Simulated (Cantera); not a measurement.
A perfectly stirred reactor is fed with 0.789 % C2H4, 0.631 % O2, 98.6 % N2, at 7500 Torr; it is held at 1325 K, and followed from long to short residence time.

Cantera simulation using GRI-Mech 3.0 (53 species, 325 reactions); the numbers are that mechanism's predictions, not measurements. GRI-Mech 3.0 was tuned for natural gas; its chemistry of ethylene as a main component is partial and can be far from experiment.

Problem. Predict: x(C2H4) at τ = 1.70 s; x(O2) at τ = 1.70 s; x(CO2) at τ = 1.70 s; x(C2H4) at τ = 8.90 ms; x(O2) at τ = 8.90 ms; x(CO2) at τ = 8.90 ms; x(NO) at τ = 8.90 ms; x(H2O2) at τ = 8.90 ms.

Solution. x(C2H4) at τ = 1.70 s: 0.000519
x(O2) at τ = 1.70 s: 9.79e-5
x(CO2) at τ = 1.70 s: 0.00125
x(C2H4) at τ = 8.90 ms: 0.00213
x(O2) at τ = 8.90 ms: 0.000958
x(CO2) at τ = 8.90 ms: 0.000533
x(NO) at τ = 8.90 ms: 4.79e-9
x(H2O2) at τ = 8.90 ms: 1.72e-8
